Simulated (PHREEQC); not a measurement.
Part of a PHREEQC output (ion-association model, phreeqc.dat) (species under 1e-09 mol/kgw left out):

```
Initial solution 1.

-----------------------------Solution composition------------------------------

	Elements           Molality       Moles

	C(4)              1.900e-03   1.900e-03
	N(-3)             1.400e-03   1.400e-03
	Na                3.864e-03   3.864e-03
	Si                3.200e-05   3.200e-05

----------------------------Description of solution----------------------------

                                       pH  =  10.826      Charge balance
                                       pe  =   4.000
    Specific Conductance (µS/cm,  20°C)  = 427
                        Density (g/cm³)  =   0.99841
                               Volume (L)  =   1.00183
                        Activity of water  =   1.000
                 Ionic strength (mol/kgw)  =   5.295e-03
                       Mass of water (kg)  =   1.000e+00
                 Total alkalinity (eq/kg)  =   5.264e-03
                       Total CO2 (mol/kg)  =   1.900e-03
                       Temperature (°C)  =  20.00
                  Electrical balance (eq)  =   1.193e-18
 Percent error, 100*(Cat-|An|)/(Cat+|An|)  =   0.00
                               Iterations  =   9
                                  Total H  = 1.110177e+02
                                  Total O  = 5.551254e+01

----------------------------Distribution of species----------------------------

                                               Log       Log       Log    mole V
   Species          Molality    Activity  Molality  Activity     Gamma  cm³/mol

   OH-             4.963e-04   4.590e-04    -3.304    -3.338    -0.034     -4.29
   H2O             5.551e+01   9.999e-01     1.744    -0.000     0.000     18.05
C(4)          1.900e-03
   CO3-2           1.435e-03   1.063e-03    -2.843    -2.974    -0.130     -5.59
   HCO3-           4.057e-04   3.764e-04    -3.392    -3.424    -0.033     24.33
   NaCO3-          5.832e-05   5.399e-05    -4.234    -4.268    -0.034     -1.48
   NaHCO3          7.671e-07   7.680e-07    -6.115    -6.115     0.001      1.80
   CO2             1.351e-08   1.352e-08    -7.869    -7.869     0.001     34.19
N(-3)         1.400e-03
   NH3             1.345e-03   1.347e-03    -2.871    -2.871     0.001     24.19
   NH4+            5.470e-05   5.049e-05    -4.262    -4.297    -0.035     17.83
Na            3.864e-03
   Na+             3.805e-03   3.526e-03    -2.420    -2.453    -0.033     -1.70
   NaCO3-          5.832e-05   5.399e-05    -4.234    -4.268    -0.034     -1.48
   NaHCO3          7.671e-07   7.680e-07    -6.115    -6.115     0.001      1.80
Si            3.200e-05
   H3SiO4-         2.867e-05   2.654e-05    -4.543    -4.576    -0.034     27.87
   H4SiO4          3.209e-06   3.213e-06    -5.494    -5.493     0.001     52.53
   H2SiO4-2        1.169e-07   8.656e-08    -6.932    -7.063    -0.130     (0)

------------------------------Saturation indices-------------------------------

  Phase               SI** log IAP   log K(293 K,   1 atm)

  Chalcedony       -1.88     -5.49   -3.61  SiO2
  CO2(g)           -6.46     -7.87   -1.41  CO2
  H2(g)           -29.69    -32.78   -3.09  H2
  H2O(g)           -1.63     -0.00    1.63  H2O
  NH3(g)           -4.77     -2.87    1.90  NH3
  O2(g)           -25.61    -28.46   -2.85  O2
  Quartz           -1.44     -5.49   -4.06  SiO2
  SiO2(a)          -2.74     -5.49   -2.75  SiO2

**For a gas, SI = log10(fugacity). Fugacity = pressure * phi / 1 atm.
  For ideal gases, phi = 1.
```

Problem. What share of the Si does its main species hold, and what mean charge does dissolved Si carry?

Solution. H3SiO4- holds 90 % of the Si; over all its species the charge per Si is -0.90.

Precipitation was switched off in this run. Complexes and solids missing from the database can't appear. Rows of some solids may be left out of the saturation table. The pe isn't typed and stays at its default of 4, so the indices of metals, sulfur and redox gases mean little.
